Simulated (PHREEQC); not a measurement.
PHREEQC input (ion-association model, phreeqc.dat):

```
SOLUTION 1
  temp 90
  units mol/kgw
  pH 7 charge
  Br 0.034
  Zn 0.017
END
```

Output (species under 1e-12 mol/kgw left out):

```
Initial solution 1.

-----------------------------Solution composition------------------------------

	Elements           Molality       Moles

	Br                3.400e-02   3.400e-02
	Zn                1.700e-02   1.700e-02

----------------------------Description of solution----------------------------

                                       pH  =   4.667      Charge balance
                                       pe  =   4.000
    Specific Conductance (µS/cm,  90°C)  = 9957
                        Density (g/cm³)  =   0.96867
                               Volume (L)  =   1.03630
                        Activity of water  =   0.999
                 Ionic strength (mol/kgw)  =   5.085e-02
                       Mass of water (kg)  =   1.000e+00
                 Total alkalinity (eq/kg)  =   3.503e-16
                       Temperature (°C)  =  90.00
                  Electrical balance (eq)  =   2.052e-14
 Percent error, 100*(Cat-|An|)/(Cat+|An|)  =   0.00
                               Iterations  =   8
                                  Total H  = 1.110125e+02
                                  Total O  = 5.550624e+01

----------------------------Distribution of species----------------------------

                                               Log       Log       Log    mole V
   Species          Molality    Activity  Molality  Activity     Gamma  cm³/mol

   H+              2.575e-05   2.151e-05    -4.589    -4.667    -0.078      0.00
   OH-             2.323e-08   1.828e-08    -7.634    -7.738    -0.104     -4.81
   H2O             5.551e+01   9.991e-01     1.744    -0.000     0.000     18.66
Br            3.400e-02
   Br-             3.394e-02   2.651e-02    -1.469    -1.577    -0.107     24.67
   ZnBr+           6.150e-05   4.899e-05    -4.211    -4.310    -0.099     (0)
   ZnBr2           5.111e-07   5.171e-07    -6.292    -6.286     0.005     (0)
Zn            1.700e-02
   Zn+2            1.691e-02   7.026e-03    -1.772    -2.153    -0.381    -28.43
   ZnBr+           6.150e-05   4.899e-05    -4.211    -4.310    -0.099     (0)
   ZnOH+           2.573e-05   2.049e-05    -4.590    -4.688    -0.099     (0)
   ZnBr2           5.111e-07   5.171e-07    -6.292    -6.286     0.005     (0)
   Zn(OH)2         1.885e-10   1.908e-10    -9.725    -9.719     0.005     (0)

------------------------------Saturation indices-------------------------------

  Phase               SI** log IAP   log K(363 K,   1 atm)

  H2(g)           -17.60    -20.72   -3.12  H2
  H2O(g)           -0.16     -0.00    0.16  H2O
  O2(g)           -30.61    -33.73   -3.11  O2
  Zn(OH)2(e)       -4.32      7.18   11.50  Zn(OH)2

**For a gas, SI = log10(fugacity). Fugacity = pressure * phi / 1 atm.
  For ideal gases, phi = 1.
```

No solid was allowed to form. Complexes and solids missing from the database can't appear. Constants without temperature data keep their 25 °C values here. Rows of some solids may be left out of the saturation table. The pe isn't typed and stays at its default of 4, so the indices of metals, sulfur and redox gases mean little. Solids whose constants lack an enthalpy keep their 25 °C log K in the table.
